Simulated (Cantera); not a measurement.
An isothermal, constant-pressure homogeneous reactor starts with CH₄ : CO₂ : N₂ = 1 : 0.84 : 0.023 (molar parts), at 2073 K and 24000 Pa.

Cantera simulation using GRI-Mech 3.0 (53 species, 325 reactions); the numbers are that mechanism's predictions, not measurements.

x: mole fraction; the columns are a selection and need not sum to one.

```csv
t (s),x CH₄,x CO₂,x C₂H,x O,x CH₂CO,x CH₂O
0.000200,0.198,0.330,1.06e-5,5.05e-8,3.82e-5,0.000213
0.000632,0.0631,0.204,1.83e-5,8.78e-8,0.000132,6.33e-5
0.00200,0.0140,0.0677,2.63e-5,2.35e-7,0.000235,2.13e-5
0.00632,0.00833,0.0281,2.02e-5,2.54e-7,0.000133,8.32e-6
0.0200,?,?,?,?,?,?
0.0632,0.00245,0.00402,5.92e-6,6.52e-8,6.98e-6,2.67e-7
0.200,?,?,4.03e-6,?,?,?
0.632,0.000149,2.26e-6,3.84e-6,4.49e-11,7.03e-8,2.27e-8
2.00,0.000130,1.60e-7,3.84e-6,4.03e-12,5.95e-8,2.27e-8
6.32,0.000130,1.60e-7,3.84e-6,4.03e-12,5.95e-8,2.27e-8
20.0,0.000130,1.60e-7,3.83e-6,4.03e-12,5.95e-8,2.27e-8
63.2,0.000130,1.60e-7,3.83e-6,4.03e-12,5.94e-8,2.27e-8
200,0.000130,1.60e-7,3.81e-6,4.04e-12,5.92e-8,2.27e-8
```

Fill in the missing entries.


- 0.0200, x CH₄: 0.00530
- 0.0200, x CO₂: 0.0134
- 0.0200, x C₂H: 1.12e-5
- 0.0200, x O: 1.63e-7
- 0.0200, x CH₂CO: 3.83e-5
- 0.0200, x CH₂O: 2.00e-6
- 0.200, x CH₄: 0.000775
- 0.200, x CO₂: 0.000457
- 0.200, x O: 8.65e-9
- 0.200, x CH₂CO: 8.11e-7
- 0.200, x CH₂O: 3.12e-8
